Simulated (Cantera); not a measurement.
Adiabatic ignition

An adiabatic, constant-pressure homogeneous reactor starts with 4.15 % CH4, 1.33 % CO, 19.9 % O2, 74.6 % N2, equivalence ratio 0.45, at 1250 K and 9750 Torr.

Model: GRI-Mech 3.0 (53 species, 325 reactions), integrated in Cantera. The pressure lies above the range GRI-Mech 3.0 was tuned for (to about 10 atm).

```csv
t (s),T (K),x CH4,x CO,x O2,x H2O,x CH2O,x C2H6,x H2O2
9.00e-6,1250,0.0415,0.0133,0.199,5.95e-8,1.72e-8,1.09e-10,2.14e-9
3.08e-5,1250,0.0415,0.0133,0.199,4.93e-7,2.46e-7,6.30e-9,1.43e-8
0.000106,1250,0.0414,0.0133,0.199,6.44e-6,4.37e-6,5.31e-7,5.25e-8
0.000362,1251,0.0414,0.0133,0.199,8.24e-5,5.66e-5,1.76e-5,1.88e-7
0.00124,1262,0.0398,0.0134,0.198,0.00153,0.000671,0.000276,3.98e-6
0.00424,2216,<1e-12,0.000309,0.109,0.0822,<1e-12,<1e-12,3.48e-7
0.0145,2213,<1e-12,0.000304,0.109,0.0822,<1e-12,<1e-12,3.44e-7
0.0498,2206,<1e-12,0.000292,0.107,0.0823,<1e-12,<1e-12,3.35e-7
0.170,2198,<1e-12,0.000280,0.105,0.0823,<1e-12,<1e-12,3.26e-7
0.584,2198,<1e-12,0.000279,0.105,0.0823,<1e-12,<1e-12,3.25e-7
2.00,2198,<1e-12,0.000279,0.105,0.0823,<1e-12,<1e-12,3.25e-7
```
x: mole fraction; the columns are a selection and need not sum to one.

```json
{
  "time_of_steepest_temperature_rise": "1.62 ms",
  "temperature at 2.00 s": "2198 K",
  "equilibrium_temperature": "2198 K",
  "x(CH4) at 2.00 s": "<1e-12 (gas-phase equilibrium <1e-12)",
  "x(CO) at 2.00 s": "0.000279 (gas-phase equilibrium 0.000279)",
  "x(O2) at 2.00 s": "0.105 (gas-phase equilibrium 0.105)"
}
```
